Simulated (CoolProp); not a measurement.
The fluid at 298.15 K and 3.03 MPa flows at 2.9 m/s in a round tube of 4.6 mm bore and 0.25 µm roughness, fully developed (64/Re and Nu = 3.66 if laminar; Colebrook and Gnielinski if turbulent). The same conditions are run with several fluids, on thermodynamics alone (safety and materials aside).

Computed with CoolProp (reference Helmholtz-energy equation of state of each fluid (n-dodecane: Lemmon 2004; ammonia: Gao 2020; n-heptane: Span 2003; R123: Younglove 1994; R1234ze(E): Thol 2016)).

### Question
Rank n-dodecane, ammonia, n-heptane, R123, R1234ze(E) by Reynolds number, highest first.

### Answer
R1234ze(E) (79300), ammonia (60400), R123 (45200), n-heptane (22600), n-dodecane (7080)

```json
[
 {"fluid": "n-dodecane", "Darcy friction factor": "0.0340", "pressure drop (Pa/m)": "23200", "heat-transfer coefficient (W/(m² K))": "2560", "mass flow (kg/h)": "130"},
 {"fluid": "ammonia", "Darcy friction factor": "0.0203", "pressure drop (Pa/m)": "11200", "heat-transfer coefficient (W/(m² K))": "18500", "mass flow (kg/h)": "105"},
 {"fluid": "n-heptane", "Darcy friction factor": "0.0253", "pressure drop (Pa/m)": "15800", "heat-transfer coefficient (W/(m² K))": "4500", "mass flow (kg/h)": "118"},
 {"fluid": "R123", "Darcy friction factor": "0.0216", "pressure drop (Pa/m)": "29000", "heat-transfer coefficient (W/(m² K))": "4680", "mass flow (kg/h)": "255"},
 {"fluid": "R1234ze(E)", "Darcy friction factor": "0.0191", "pressure drop (Pa/m)": "20600", "heat-transfer coefficient (W/(m² K))": "6030", "mass flow (kg/h)": "204"}
]
```

Transport values come from each fluid's own correlations; those of R1234ze(E) are estimates that may be off by 10 % or more.
